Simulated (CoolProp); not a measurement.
The fluid at 320.64 K and 0.00465 MPa is compressed adiabatically to 0.0123 MPa with isentropic efficiency 0.85. The same conditions are run with several fluids, on thermodynamics alone (safety and materials aside).

Values from CoolProp's reference Helmholtz-energy equation of state of each fluid (n-octane: Beckmüller 2019; R1234ze(Z): Akasaka 2019; dimethyl carbonate: Zhou 2011; R507A: Lemmon 2003; R11: Jacobsen 1992). Blends and air are pseudo-pure fits.

### Question
Rank n-octane, R1234ze(Z), dimethyl carbonate, R507A, R11 by work (kJ/kg), highest first.

### Answer
dimethyl carbonate (35.0), R507A (32.3), R1234ze(Z) (27.8), n-octane (27.0), R11 (23.3)

```json
[
 {"fluid": "n-octane", "final temperature (K)": "336.9", "final phase": "two-phase, vapour fraction 0.996", "final density (kg/m³)": "0.510"},
 {"fluid": "R1234ze(Z)", "final temperature (K)": "351.9", "final phase": "gas", "final density (kg/m³)": "0.481"},
 {"fluid": "dimethyl carbonate", "final temperature (K)": "348.3", "final phase": "gas", "final density (kg/m³)": "0.384"},
 {"fluid": "R507A", "final temperature (K)": "355.4", "final phase": "gas", "final density (kg/m³)": "0.412"},
 {"fluid": "R11", "final temperature (K)": "359.4", "final phase": "gas", "final density (kg/m³)": "0.567"}
]
```
